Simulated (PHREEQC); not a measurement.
Part of a PHREEQC output (ion-association model, wateq4f.dat) (species under 1e-09 mol/kgw left out):

```
Initial solution 1.

-----------------------------Solution composition------------------------------

	Elements           Molality       Moles

	Al                1.100e-01   1.100e-01
	C(4)              1.400e-04   1.400e-04
	K                 7.680e-03   7.680e-03
	Na                1.100e-01   1.100e-01

----------------------------Description of solution----------------------------

                                       pH  =  11.745      Charge balance
                                       pe  =   4.000
                        Activity of water  =   0.996
                 Ionic strength (mol/kgw)  =   1.177e-01
                       Mass of water (kg)  =   1.000e+00
                 Total alkalinity (eq/kg)  =   4.477e-01
                       Total CO2 (mol/kg)  =   1.400e-04
                       Temperature (°C)  =  25.00
                  Electrical balance (eq)  =  -1.950e-12
 Percent error, 100*(Cat-|An|)/(Cat+|An|)  =  -0.00
                               Iterations  =  12
                                  Total H  = 1.114598e+02
                                  Total O  = 5.595404e+01

----------------------------Distribution of species----------------------------

                                               Log       Log       Log    mole V
   Species          Molality    Activity  Molality  Activity     Gamma  cm³/mol

   OH-             7.402e-03   5.544e-03    -2.131    -2.256    -0.125     (0)
   H2O             5.551e+01   9.960e-01     1.744    -0.002     0.000     18.07
Al            1.100e-01
   Al(OH)4-        1.100e-01   8.420e-02    -0.959    -1.075    -0.116     (0)
   Al(OH)3         7.851e-08   8.066e-08    -7.105    -7.093     0.012     (0)
C(4)          1.400e-04
   CO3-2           7.931e-05   2.912e-05    -4.101    -4.536    -0.435     (0)
   NaCO3-          5.921e-05   4.609e-05    -4.228    -4.336    -0.109     (0)
   HCO3-           1.435e-06   1.117e-06    -5.843    -5.952    -0.109     (0)
   NaHCO3          5.195e-08   5.337e-08    -7.284    -7.273     0.012     (0)
K             7.680e-03
   K+              7.680e-03   5.776e-03    -2.115    -2.238    -0.124     (0)
Na            1.100e-01
   Na+             1.099e-01   8.499e-02    -0.959    -1.071    -0.112     (0)
   NaCO3-          5.921e-05   4.609e-05    -4.228    -4.336    -0.109     (0)
   NaHCO3          5.195e-08   5.337e-08    -7.284    -7.273     0.012     (0)

------------------------------Saturation indices-------------------------------

  Phase               SI** log IAP   log K(298 K,   1 atm)

  Al(OH)3(a)       -0.95      9.85   10.80  Al(OH)3
  Boehmite          1.26      9.85    8.58  AlOOH
  CO2(g)           -9.88    -11.34   -1.47  CO2
  Diaspore          2.97      9.85    6.88  AlOOH
  Gibbsite          1.74      9.85    8.11  Al(OH)3
  H2(g)           -31.49    -34.64   -3.15  H2
  H2O(g)           -1.51     -0.00    1.51  H2O
  Nahcolite        -6.47     -7.02   -0.55  NaHCO3
  Natron           -5.38     -6.69   -1.31  Na2CO3:10H2O
  O2(g)           -20.21    -23.10   -2.89  O2
  Thermonatrite    -6.80     -6.68    0.12  Na2CO3:H2O
  Trona           -12.91    -13.70   -0.80  NaHCO3:Na2CO3:2H2O

**For a gas, SI = log10(fugacity). Fugacity = pressure * phi / 1 atm.
  For ideal gases, phi = 1.
```

Question: What share of the C does its main species hold, and what mean charge does dissolved C carry?

Answer: CO3-2 holds 57 % of the C; over all its species the charge per C is -1.57.

Precipitation was switched off in this run. Saturation is exceeded, for instance for Boehmite (slow to form), Gibbsite (slow to form); the values hold only as long as no solid forms. Complexes and solids missing from the database can't appear. Rows of some solids may be left out of the saturation table. The pe isn't typed and stays at its default of 4, so the indices of metals, sulfur and redox gases mean little.
